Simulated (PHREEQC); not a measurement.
PHREEQC input (ion-association model, wateq4f.dat):

```
SOLUTION 1
  temp 5
  units mol/kgw
  pH 7 charge
  B 0.0064
  F 0.0256
  Cu(2) 0.0016
  Cl 0.0012
  Na 0.0012
  C(4) 1 CO2(g) -3.5
END
```

Output (species under 1e-12 mol/kgw left out):

```
Initial solution 1.

-----------------------------Solution composition------------------------------

	Elements           Molality       Moles

	B                 6.400e-03   6.400e-03
	C(4)              2.028e-05   2.028e-05  Equilibrium with CO2(g)
	Cl                1.200e-03   1.200e-03
	Cu(2)             1.600e-03   1.600e-03
	F                 2.560e-02   2.560e-02
	Na                1.200e-03   1.200e-03

----------------------------Description of solution----------------------------

                                       pH  =   2.511      Charge balance
                                       pe  =   4.000
                        Activity of water  =   1.000
                 Ionic strength (mol/kgw)  =   9.319e-03
                       Mass of water (kg)  =   1.000e+00
                 Total alkalinity (eq/kg)  =  -2.240e-02
                       Total CO2 (mol/kg)  =   2.028e-05
                       Temperature (°C)  =   5.00
                  Electrical balance (eq)  =   2.487e-16
 Percent error, 100*(Cat-|An|)/(Cat+|An|)  =   0.00
                               Iterations  =  17
                                  Total H  = 1.110222e+02
                                  Total O  = 5.550953e+01

----------------------------Distribution of species----------------------------

                                               Log       Log       Log    mole V
   Species          Molality    Activity  Molality  Activity     Gamma  cm³/mol

   H+              3.355e-03   3.080e-03    -2.474    -2.511    -0.037      0.00
   H2O             5.551e+01   9.997e-01     1.744    -0.000     0.000     18.02
B             6.400e-03
   BF4-            4.999e-03   4.514e-03    -2.301    -2.345    -0.044     (0)
   H3BO3           8.907e-04   8.926e-04    -3.050    -3.049     0.001     (0)
   BF3OH-          4.196e-04   3.789e-04    -3.377    -3.421    -0.044     (0)
   BF2(OH)2-       9.092e-05   8.211e-05    -4.041    -4.086    -0.044     (0)
   BF(OH)3-        2.901e-07   2.620e-07    -6.537    -6.582    -0.044     (0)
   H2BO3-          1.249e-10   1.128e-10    -9.904    -9.948    -0.044     (0)
C(4)          2.028e-05
   CO2             2.028e-05   2.032e-05    -4.693    -4.692     0.001     (0)
   HCO3-           2.207e-09   2.009e-09    -8.656    -8.697    -0.041     (0)
   CuHCO3+         1.213e-09   1.101e-09    -8.916    -8.958    -0.042     (0)
   NaHCO3          1.228e-12   1.231e-12   -11.911   -11.910     0.001     (0)
Cl            1.200e-03
   Cl-             1.199e-03   1.086e-03    -2.921    -2.964    -0.043     (0)
   CuCl+           1.233e-06   1.119e-06    -5.909    -5.951    -0.042     (0)
   CuCl2           5.164e-10   5.175e-10    -9.287    -9.286     0.001     (0)
Cu(2)         1.600e-03
   Cu+2            1.582e-03   1.093e-03    -2.801    -2.961    -0.161     (0)
   CuF+            1.662e-05   1.508e-05    -4.779    -4.822    -0.042     (0)
   CuCl+           1.233e-06   1.119e-06    -5.909    -5.951    -0.042     (0)
   CuOH+           3.912e-09   3.548e-09    -8.408    -8.450    -0.042     (0)
   CuHCO3+         1.213e-09   1.101e-09    -8.916    -8.958    -0.042     (0)
   CuCl2           5.164e-10   5.175e-10    -9.287    -9.286     0.001     (0)
   Cu(OH)2         2.401e-12   2.407e-12   -11.620   -11.619     0.001     (0)
F             2.560e-02
   BF4-            4.999e-03   4.514e-03    -2.301    -2.345    -0.044     (0)
   HF              3.015e-03   3.022e-03    -2.521    -2.520     0.001     (0)
   F-              1.019e-03   9.230e-04    -2.992    -3.035    -0.043     (0)
   BF3OH-          4.196e-04   3.789e-04    -3.377    -3.421    -0.044     (0)
   BF2(OH)2-       9.092e-05   8.211e-05    -4.041    -4.086    -0.044     (0)
   H2F2            4.725e-05   4.736e-05    -4.326    -4.325     0.001     (0)
   CuF+            1.662e-05   1.508e-05    -4.779    -4.822    -0.042     (0)
   HF2-            9.595e-06   8.691e-06    -5.018    -5.061    -0.043     (0)
   NaF             5.775e-07   5.787e-07    -6.238    -6.238     0.001     (0)
   BF(OH)3-        2.901e-07   2.620e-07    -6.537    -6.582    -0.044     (0)
Na            1.200e-03
   Na+             1.199e-03   1.090e-03    -2.921    -2.963    -0.042     (0)
   NaF             5.775e-07   5.787e-07    -6.238    -6.238     0.001     (0)
   NaHCO3          1.228e-12   1.231e-12   -11.911   -11.910     0.001     (0)

------------------------------Saturation indices-------------------------------

  Phase               SI** log IAP   log K(278 K,   1 atm)

  Atacamite        -9.68     -1.35    8.33  Cu2(OH)3Cl
  Azurite         -21.61    -16.23    5.38  Cu3(OH)2(CO3)2
  CO2(g)           -3.50     -4.69   -1.19  CO2
  Cu(OH)2          -7.38      2.06    9.44  Cu(OH)2
  CuCO3           -10.07    -19.70   -9.63  CuCO3
  CuF2             -9.11     -9.03    0.08  CuF2
  CuF2:2H2O        -4.67     -9.03   -4.36  CuF2:2H2O
  H2(g)           -13.02    -16.08   -3.06  H2
  H2O(g)           -2.06     -0.00    2.06  H2O
  Halite           -7.46     -5.93    1.53  NaCl
  Malachite       -13.28     -7.09    6.19  Cu2(OH)2CO3
  Melanothallite  -13.27     -8.89    4.38  CuCl2
  Nahcolite       -10.92    -11.66   -0.74  NaHCO3
  Natron          -20.53    -22.67   -2.14  Na2CO3:10H2O
  O2(g)           -64.42    -67.14   -2.71  O2
  Tenorite         -6.36      2.06    8.42  CuO
  Thermonatrite   -22.94    -22.67    0.27  Na2CO3:H2O
  Trona           -34.48    -34.33    0.15  NaHCO3:Na2CO3:2H2O

**For a gas, SI = log10(fugacity). Fugacity = pressure * phi / 1 atm.
  For ideal gases, phi = 1.
```

This is a speciation only: nothing precipitates in the calculation. Species that the database lacks are ignored. Constants without temperature data keep their 25 °C values here. Real BF4- forms and hydrolyses slowly; the run takes it at equilibrium. Rows of some solids may be left out of the saturation table. The pe isn't typed and stays at its default of 4, so the indices of metals, sulfur and redox gases mean little. Solids whose constants lack an enthalpy keep their 25 °C log K in the table.
